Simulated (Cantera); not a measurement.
Mixture: 9.39 % CH3OH, 19.1 % O2, 71.5 % N2, equivalence ratio 0.74, at 5.03 atm, adiabatic and at constant volume. Ignition delay is the time to a rise of 400 K.

Model: GRI-Mech 3.0 (53 species, 325 reactions), integrated in Cantera. GRI-Mech 3.0 was tuned for natural gas; its chemistry of methanol as a main component is partial and can be far from experiment.

Question: At T0 = 1650 K, what is the delay, and which 7 reactions control it most (d ln τ / d ln k, from doubling and halving each rate constant)?

Answer: The delay is 14.9 µs.
| reaction | d ln τ / d ln k | faster rate |
|---|---|---|
| 2 OH (+M) <=> H2O2 (+M) | -0.22 | shortens it |
| CH3 + OH (+M) <=> CH3OH (+M) | -0.21 | shortens it |
| CH2O + HO2 <=> H2O2 + HCO | -0.19 | shortens it |
| CH2(S) + H2O (+M) <=> CH3OH (+M) | -0.18 | shortens it |
| CH3OH + OH <=> CH3O + H2O | -0.14 | shortens it |
| H + O2 <=> O + OH | -0.14 | shortens it |
| H2O2 + OH <=> H2O + HO2 | 0.10 | lengthens it |
